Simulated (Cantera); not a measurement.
Feed: 1 mol Fe, 1.9 mol NH₃, a varied amount of CO, at 923 K and 0.230 bar.

Points: n(CO) (mol) = 4.6, 6.4, 9.1, 13, 18, 26, 36, 51, 72.

Cantera's Mixture.equilibrate('TP', solver="vcs", rtol=1e-11, max_steps=5000) on the NASA tables stopped like this:

```
2  H2O 3.975e-02  CH4 3.112e-03
   condensed (mol): C(gr) 2.914  FeO(s) 1
T = 923 K  P = 23000 Pa  n(CO) = 13 mol  gas = 12.87 mol
   x: CO 5.145e-01  CO2 1.921e-01  H2 1.841e-01  N2 7.381e-02  H2O 3.365e-02  CH4 1.814e-03
   condensed (mol): C(gr) 3.882  FeO(s) 1
T = 923 K  P = 23000 Pa  n(CO) = 18 mol  gas = 16.64 mol
   x: CO 5.518e-01  CO2 2.209e-01  H2 1.414e-01  N2 5.708e-02  H2O 2.771e-02  CH4 1.069e-03
   condensed (mol): C(gr) 5.121  FeO(s) 1
T = 923 K  P = 23000 Pa  n(CO) = 26 mol  gas = 22.67 mol
   x: CO 5.848e-01  CO2 2.482e-01  H2 1.031e-01  N2 4.190e-02  H2O 2.142e-02
   condensed (mol): C(gr) 7.1  FeO(s) 1
ERROR: FAILURE its = 5001!

*******************************************************************************
CanteraError thrown by MultiPhase::equilibrate:
VCS solver failed. Return code: -1
*******************************************************************************
```

**Question.** What got this run through?

**Answer.** One answer among several that fit: The failure is numerical, not chemical. The same input converged with solver="gibbs", rtol=1e-10, max_steps=50000, and the result passed a check of the equilibrium conditions:
```
T = 923 K  P = 23000 Pa  n(CO) = 4.6 mol  gas = 7.27 mol
   x: CO 3.791e-01  H2 3.349e-01  N2 1.307e-01  CO2 1.043e-01  H2O 4.510e-02  CH4 6.000e-03
   condensed (mol): C(gr) 1.042  Fe(a) 1
T = 923 K  P = 23000 Pa  n(CO) = 6.4 mol  gas = 7.974 mol
   x: CO 4.078e-01  H2 3.036e-01  CO2 1.206e-01  N2 1.191e-01  H2O 4.397e-02  CH4 4.930e-03
   condensed (mol): C(gr) 2.147  Fe(a) 0.1259  FeO(s) 0.8741
T = 923 K  P = 23000 Pa  n(CO) = 9.1 mol  gas = 9.924 mol
   x: CO 4.640e-01  H2 2.412e-01  CO2 1.562e-01  N2 9.572e-02  H2O 3.975e-02  CH4 3.112e-03
   condensed (mol): C(gr) 2.914  FeO(s) 1
T = 923 K  P = 23000 Pa  n(CO) = 13 mol  gas = 12.87 mol
   x: CO 5.145e-01  CO2 1.921e-01  H2 1.841e-01  N2 7.381e-02  H2O 3.365e-02  CH4 1.814e-03
   condensed (mol): C(gr) 3.882  FeO(s) 1
T = 923 K  P = 23000 Pa  n(CO) = 18 mol  gas = 16.64 mol
   x: CO 5.518e-01  CO2 2.209e-01  H2 1.414e-01  N2 5.708e-02  H2O 2.771e-02  CH4 1.069e-03
   condensed (mol): C(gr) 5.121  FeO(s) 1
T = 923 K  P = 23000 Pa  n(CO) = 26 mol  gas = 22.67 mol
   x: CO 5.848e-01  CO2 2.482e-01  H2 1.031e-01  N2 4.190e-02  H2O 2.142e-02
   condensed (mol): C(gr) 7.1  FeO(s) 1
T = 923 K  P = 23000 Pa  n(CO) = 36 mol  gas = 30.21 mol
   x: CO 6.071e-01  CO2 2.674e-01  H2 7.708e-02  N2 3.145e-02  H2O 1.662e-02
   condensed (mol): C(gr) 9.571  FeO(s) 1
T = 923 K  P = 23000 Pa  n(CO) = 51 mol  gas = 41.51 mol
   x: CO 6.251e-01  CO2 2.835e-01  H2 5.591e-02  N2 2.289e-02  H2O 1.241e-02
   condensed (mol): C(gr) 13.28  FeO(s) 1
T = 923 K  P = 23000 Pa  n(CO) = 72 mol  gas = 57.33 mol
   x: CO 6.382e-01  CO2 2.956e-01  H2 4.038e-02  N2 1.657e-02  H2O 9.156e-03
   condensed (mol): C(gr) 18.46  FeO(s) 1
```

The gas is ideal and each condensed phase is pure. The tables' stoichiometric FeO is somewhat more stable than real wüstite, so its field is too wide. FeO: taken at fixed stoichiometry. Condensed phases not in the tables: cementite and carbon dissolved in iron.
